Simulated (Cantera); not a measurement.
Standard-state values (1 bar) from the NASA 1993 polynomials, evaluated with Cantera. Values are per mole of reaction as written; species without (g) are pure solids or liquids, kept so even where they would boil at 1 bar. VO: taken at fixed stoichiometry.

Task: Between 1475 and 2275 K, where is each reaction favourable under standard conditions?
- 4 VO₂(g) + N₂(g) = 4 VO + 2 NO₂(g)
- 6 VO + 2 NH₃(g) = 2 N(g) + 6 V + 3 H₂O₂(g)

Result: 
- 4 VO₂(g) + N₂(g) = 4 VO + 2 NO₂(g): ΔG° is 100 kJ at 1475 K and 447 kJ at 2275 K; it stays positive (K < 1). ΔH° is -306 kJ and ΔS° -331 J/K at 2275 K.
- 6 VO + 2 NH₃(g) = 2 N(g) + 6 V + 3 H₂O₂(g): ΔG° is 2440 kJ at 1475 K and 2098 kJ at 2275 K; it stays positive (K < 1). ΔH° is 2911 kJ and ΔS° 357 J/K at 2275 K.
